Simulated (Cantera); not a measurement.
Si + HBr + N2 + H2O (silicon etching in halogen gases)

Input: 1 mol Si, 6.7 mol HBr, 0.55 mol N2, 0.0055 mol H2O, equilibrated at 54.0 Torr.

These are equilibrium values from Cantera (NASA tables, ideal gas, pure condensed phases), not measurements of a reactor. Candidate condensed phases: Br2, H2O, Si, SiO2, Si2N2O, Si3N4; 45 gas species. N2 is the only nitrogen source here; it is nearly inert below about 1500 K, so the nitride shown seldom forms there in practice. Mutual solubility and eutectic melting of coexisting phases are not modelled. The tables' values for SiBr3 are old estimates; treat these amounts as uncertain. Kinetics and transport are ignored.

From 923 K to 1423 K the condensed part is Si2N2O(s) + Si3N4(s). From 1473 K to 1573 K the condensed part is Si2N2O(s). The main Si-bearing gas is SiBr4 at 923 K and SiBr2 at 1573 K. The share of Si in condensed phases is highest at 1173 K (24.8 %) and lowest at 1573 K (0.9 %).

```tsv
T (K)	x HBr	x H2	x SiBr4	x SiBr2	x N2	x Br	x SiBr3	n Si2N2O(s)	n Si3N4(s)
923	0.570	0.245	0.122	2.23e-7	0.0632	3.60e-6	7.62e-6	0.00550	0.0720
973	0.574	0.243	0.121	1.40e-6	0.0626	1.01e-5	2.36e-5	0.00550	0.0741
1023	0.577	0.241	0.120	7.36e-6	0.0620	2.54e-5	6.53e-5	0.00550	0.0758
1073	0.580	0.239	0.119	3.29e-5	0.0615	5.91e-5	0.000164	0.00550	0.0773
1123	0.582	0.238	0.118	0.000129	0.0611	0.000127	0.000378	0.00550	0.0784
1173	0.584	0.237	0.117	0.000444	0.0609	0.000257	0.000810	0.00550	0.0789
1223	0.585	0.235	0.115	0.00138	0.0610	0.000490	0.00162	0.00550	0.0784
1273	0.584	0.234	0.112	0.00386	0.0616	0.000886	0.00302	0.00550	0.0758
1323	0.581	0.232	0.106	0.00979	0.0635	0.00153	0.00525	0.00550	0.0687
1373	0.573	0.230	0.0955	0.0223	0.0675	0.00252	0.00838	0.00550	0.0532
1423	0.556	0.227	0.0796	0.0451	0.0748	0.00395	0.0120	0.00550	0.0239
1473	0.553	0.215	0.0592	0.0705	0.0799	0.00627	0.0142	0.00549	0
1523	0.572	0.196	0.0410	0.0862	0.0784	0.0103	0.0142	0.00541	0
1573	0.584	0.182	0.0268	0.0992	0.0772	0.0160	0.0134	0.00474	0
```
x: gas mole fraction; n: condensed amount in mol.
